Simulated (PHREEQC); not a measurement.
Synthetic water in mg/kgw, 45 °C, pH 6.82:

```
constituent         mg/kgw
------------------  ------
Na                    6070
K                      860
Ca                     442
Mg                    2600
Cl                   17100
S(6) as SO4           2820
Alkalinity as HCO3    43.3
B                     0.82
Ba                    2.75
Sr                    75.2
```

Valence states are taken as typed.

Equilibrium calculation in PHREEQC: Pitzer model, pitzer.dat.

Task: The ionic strength comes out as 0.681 mol/kgw. What activity coefficients do Ca+2, CO3-2, MgOH+, Sr+2, Ba+2 get?

Result: Ca+2 0.21, CO3-2 0.063, MgOH+ 0.91, Sr+2 0.21, Ba+2 0.18. Single-ion values are on the MacInnes scale.

This is a speciation only: nothing precipitates in the calculation. The solution is supersaturated, for example in Barite, Celestite, so a real one may precipitate; this is no full list. At this temperature some constants are extrapolated from 25 °C, and those without enthalpy data are left unchanged.
